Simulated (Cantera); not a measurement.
# Reactions in the system H-O-V

Cantera with NASA thermochemical tables; ideal gases at 1 bar, condensed phases pure. Values are per mole of reaction as written; species without (g) are pure solids or liquids, kept so even where they would boil at 1 bar. VO: taken at fixed stoichiometry.

V + 2 OH(g) = VO + H₂O(g)

```csv
T (K),ΔH° (kJ),ΔS° (J/K),ΔG° (kJ),log10 K
300,-752.3,-168.5,-701.7,122.18
1323,-745.7,-162.4,-530.8,20.96
1373,-745.0,-161.9,-522.7,19.89
1423,-744.3,-161.4,-514.7,18.89
1473,-743.6,-160.9,-506.6,17.96
1523,-742.9,-160.4,-498.6,17.10
1573,-742.1,-159.9,-490.6,16.29
1623,-741.3,-159.4,-482.6,15.53
1673,-740.5,-158.9,-474.6,14.82
```

6 V + 4 O₃(g) = 3 V₂O₄

```json
[
 {"T (K)": "300", "ΔH° (kJ)": "-4848.7", "ΔS° (J/K)": "-818.8", "ΔG° (kJ)": "-4603.1", "log10 K": "801.45"},
 {"T (K)": "1323", "ΔH° (kJ)": "-4742.8", "ΔS° (J/K)": "-628.7", "ΔG° (kJ)": "-3911.1", "log10 K": "154.41"},
 {"T (K)": "1373", "ΔH° (kJ)": "-4738.9", "ΔS° (J/K)": "-625.8", "ΔG° (kJ)": "-3879.7", "log10 K": "147.60"},
 {"T (K)": "1423", "ΔH° (kJ)": "-4735.1", "ΔS° (J/K)": "-623.0", "ΔG° (kJ)": "-3848.5", "log10 K": "141.26"},
 {"T (K)": "1473", "ΔH° (kJ)": "-4731.4", "ΔS° (J/K)": "-620.5", "ΔG° (kJ)": "-3817.4", "log10 K": "135.37"},
 {"T (K)": "1523", "ΔH° (kJ)": "-4727.8", "ΔS° (J/K)": "-618.1", "ΔG° (kJ)": "-3786.4", "log10 K": "129.86"},
 {"T (K)": "1573", "ΔH° (kJ)": "-4724.5", "ΔS° (J/K)": "-616.0", "ΔG° (kJ)": "-3755.6", "log10 K": "124.71"},
 {"T (K)": "1623", "ΔH° (kJ)": "-4721.3", "ΔS° (J/K)": "-614.0", "ΔG° (kJ)": "-3724.8", "log10 K": "119.88"},
 {"T (K)": "1673", "ΔH° (kJ)": "-4718.3", "ΔS° (J/K)": "-612.1", "ΔG° (kJ)": "-3694.2", "log10 K": "115.34"}
]
```
